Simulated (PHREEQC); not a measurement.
A made-up water analysis in mg/L, 85 °C, pH 1.87, pe 9.2: Na 99.2; K 679; Ca 325; Mg 30.3; Cl 371; S(6) as SO4 2820; Ba 1.63; Al 14.2.

Valence states are taken as typed.

Equilibrium calculation in PHREEQC: ion-association model, wateq4f.dat.

Each row changes one thing in this solution. No solid was allowed to form.

| case | ionic strength (mol/kgw) | HSO4- (mol/kgw) | SO4-2 (mol/kgw) | Ca+2 (mol/kgw) | CaSO4 (mol/kgw) | KSO4- (mol/kgw) | SI of Gypsum (CaSO4:2H2O) | SI of Barite (BaSO4) |
|---|---|---|---|---|---|---|---|---|
| as made | 0.0601 | 0.0192 | 0.00617 | 0.00580 | 0.00180 | 0.000670 | -0.48 | +1.42 |
| Ca from 325 to 650 mg/L | 0.0720 | 0.0177 | 0.00594 | 0.0121 | 0.00322 | 0.000608 | -0.22 | +1.37 |
| temperature from 85 to 50 °C at the same typed pH | 0.0659 | 0.0136 | 0.0111 | 0.00530 | 0.00248 | 0.000776 | -0.37 | +1.74 |
| Al from 14.2 to 42.6 mg/L | 0.0611 | 0.0186 | 0.00599 | 0.00586 | 0.00175 | 0.000648 | -0.49 | +1.41 |

Some of these states are supersaturated (in Barite, for instance). Away from 25 °C the constants follow the database's enthalpies or fits; those with neither stay at their 25 °C values.
